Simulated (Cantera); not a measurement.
# Stirred combustor or abatement burner

A perfectly stirred reactor is fed with 8.64 % CH4, 19.2 % O2, 72.2 % N2, equivalence ratio 0.90, at 450000 Pa; it is adiabatic with a 575 K inlet, and is followed from long to short residence time, starting on the burning branch (τ in s: 0.08, 0.037, 0.017, 0.0079, 0.0037, 0.0017, 0.00079, 0.00037, 0.00017, 7.9e-05).

Computed with Cantera and GRI-Mech 3.0 (53 species, 325 reactions).

| τ (s) | T (K) | x CH4 | x O2 | x H2O2 | x CH2O | x HCN |
|---|---|---|---|---|---|---|
| 0.080 | 2319 | 9.56e-7 | 0.0189 | 2.30e-7 | 1.69e-7 | 1.51e-7 |
| 0.037 | 2319 | 2.01e-6 | 0.0193 | 2.35e-7 | 3.58e-7 | 2.40e-7 |
| 0.017 | 2318 | 4.19e-6 | 0.0198 | 2.41e-7 | 7.52e-7 | 3.42e-7 |
| 0.0079 | 2314 | 8.44e-6 | 0.0204 | 2.51e-7 | 1.52e-6 | 4.48e-7 |
| 0.0037 | 2304 | 1.63e-5 | 0.0210 | 2.68e-7 | 2.95e-6 | 5.65e-7 |
| 0.0017 | 2287 | 3.04e-5 | 0.0220 | 2.98e-7 | 5.50e-6 | 7.11e-7 |
| 0.00079 | 2260 | 5.44e-5 | 0.0234 | 3.50e-7 | 9.68e-6 | 8.91e-7 |
| 0.00037 | 2223 | 9.56e-5 | 0.0253 | 4.28e-7 | 1.64e-5 | 1.12e-6 |
| 0.00017 | 2172 | 0.000173 | 0.0279 | 5.42e-7 | 2.81e-5 | 1.43e-6 |
| 7.9e-5 | 2110 | 0.000329 | 0.0313 | 6.97e-7 | 4.93e-5 | 1.86e-6 |
x: mole fraction; the columns are a selection and need not sum to one.
